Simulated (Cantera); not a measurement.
Dilute partial oxidation

An isothermal, constant-pressure homogeneous reactor starts with C2H6 : O2 : N2 = 0.0073 : 0.024 : 1 (molar parts), at 1373 K and 750 Torr.

Cantera simulation using GRI-Mech 3.0 (53 species, 325 reactions); the numbers are that mechanism's predictions, not measurements. The temperature is held fixed by assumption; the heat of reaction is taken as removed at once.

```tsv
t (s)	x C2H6	x O2	x NO	x H	x CH3	x CO	x HCO
7.00e-5	0.00699	0.0233	<1e-12	4.01e-6	5.12e-5	2.28e-7	8.54e-10
0.000283	0.00400	0.0222	9.18e-10	4.15e-5	0.000217	0.000333	7.69e-7
0.00114	<1e-12	0.00383	2.72e-6	0.00309	2.53e-12	0.00829	3.35e-8
0.00461	<1e-12	0.000550	5.76e-6	0.000766	<1e-12	0.00235	4.05e-9
0.0186	<1e-12	4.71e-5	6.00e-6	0.000169	<1e-12	0.00173	7.77e-10
0.0752	<1e-12	1.87e-6	5.97e-6	3.21e-5	<1e-12	0.00168	1.50e-10
0.304	<1e-12	6.86e-8	5.86e-6	5.77e-6	<1e-12	0.00169	2.72e-11
1.23	<1e-12	2.79e-9	5.66e-6	1.07e-6	<1e-12	0.00169	5.04e-12
4.95	<1e-12	1.67e-10	5.40e-6	2.83e-7	<1e-12	0.00169	1.34e-12
20.0	<1e-12	4.68e-11	4.95e-6	1.79e-7	<1e-12	0.00169	<1e-12
```
x: mole fraction; the columns are a selection and need not sum to one.

Equilibrium at this temperature and pressure: C2H6 <1e-12, O2 2.05e-11, NO 6.81e-9, H 1.21e-7, CH3 <1e-12, CO 0.00168, HCO <1e-12 (gas phase only).
